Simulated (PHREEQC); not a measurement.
Make-up at 25 °C: 0.033 mol (CH3)4NCl, 0.0045 mol KCl and 0.18 mol FeSO4 per kg of water. Closed to the air; pH follows from the charge balance.

Model: ion-association model, phreeqc.dat, run in PHREEQC.

Task: Give the saturation index SI = log(IAP/K) of Sylvite (KCl), Melanterite (FeSO4:7H2O), before anything precipitates. Which could form?

Result: Sylvite -5.10; Melanterite -1.09. All of them are undersaturated. (pH 5.82.)

(CH3)4N+ isn't in the database: it is added as a free cation with an ion size of 4 Å.
